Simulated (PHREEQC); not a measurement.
PHREEQC input (ion-association model, phreeqc.dat):

```
SOLUTION 1
  temp 57
  units mol/kgw
  pH 7 charge
  F 0.04
  C(4) 0.00038
  Na 0.00076
END
```

Output (species under 1e-08 mol/kgw left out):

```
Initial solution 1.

-----------------------------Solution composition------------------------------

	Elements           Molality       Moles

	C(4)              3.800e-04   3.800e-04
	F                 4.000e-02   4.000e-02
	Na                7.600e-04   7.600e-04

----------------------------Description of solution----------------------------

                                       pH  =   2.456      Charge balance
                                       pe  =   4.000
    Specific Conductance (µS/cm,  57°C)  = 2704
                        Density (g/cm³)  =   0.98505
                               Volume (L)  =   1.01602
                        Activity of water  =   0.999
                 Ionic strength (mol/kgw)  =   4.508e-03
                       Mass of water (kg)  =   1.000e+00
                 Total alkalinity (eq/kg)  =  -3.924e-02
                       Total CO2 (mol/kg)  =   3.800e-04
                       Temperature (°C)  =  57.00
                  Electrical balance (eq)  =  -7.632e-14
 Percent error, 100*(Cat-|An|)/(Cat+|An|)  =  -0.00
                               Iterations  =   8
                                  Total H  = 1.110517e+02
                                  Total O  = 5.550698e+01

----------------------------Distribution of species----------------------------

                                               Log       Log       Log    mole V
   Species          Molality    Activity  Molality  Activity     Gamma  cm³/mol

   H+              3.749e-03   3.497e-03    -2.426    -2.456    -0.030      0.00
   H2O             5.551e+01   9.992e-01     1.744    -0.000     0.000     18.30
C(4)          3.800e-04
   CO2             3.799e-04   3.803e-04    -3.420    -3.420     0.000     36.03
   HCO3-           6.043e-08   5.607e-08    -7.219    -7.251    -0.032     25.82
F             4.000e-02
   HF              3.489e-02   3.493e-02    -1.457    -1.457     0.000     13.50
   F-              3.909e-03   3.617e-03    -2.408    -2.442    -0.034     -1.65
   HF2-            5.984e-04   5.541e-04    -3.223    -3.256    -0.033     22.66
   NaF             1.462e-06   1.463e-06    -5.835    -5.835     0.000      8.09
Na            7.600e-04
   Na+             7.585e-04   7.030e-04    -3.120    -3.153    -0.033     -0.30
   NaF             1.462e-06   1.463e-06    -5.835    -5.835     0.000      8.09

------------------------------Saturation indices-------------------------------

  Phase               SI** log IAP   log K(330 K,   1 atm)

  CO2(g)           -1.66     -3.42   -1.76  CO2
  H2(g)           -13.05    -16.19   -3.14  H2
  H2O(g)           -0.77     -0.00    0.77  H2O
  O2(g)           -47.62    -50.68   -3.06  O2

**For a gas, SI = log10(fugacity). Fugacity = pressure * phi / 1 atm.
  For ideal gases, phi = 1.
```

This is a speciation only: nothing precipitates in the calculation. Away from 25 °C the constants follow the database's enthalpies or fits; those with neither stay at their 25 °C values. Rows of some solids may be left out of the saturation table. The pe isn't typed and stays at its default of 4, so the indices of metals, sulfur and redox gases mean little. The printed conductance leaves out ions that have no diffusion coefficient in the database. Solids whose constants lack an enthalpy keep their 25 °C log K in the table.
